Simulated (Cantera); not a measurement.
Source: NASA polynomial tables (part measured, part estimated), evaluated in Cantera. Values are per mole of reaction as written; species without (g) are pure solids or liquids, kept so even where they would boil at 1 bar.

Task: Between 300 and 2475 K, where is each reaction favourable under standard conditions?
- 2 NF3(g) + 2 B ⇌ 2 BF3(g) + N2(g)

Result: 
- 2 NF3(g) + 2 B ⇌ 2 BF3(g) + N2(g): ΔG° is -2058 kJ at 300 K and -2355 kJ at 2475 K; it stays negative (K > 1). ΔH° is -2168 kJ and ΔS° 76 J/K at 2475 K.
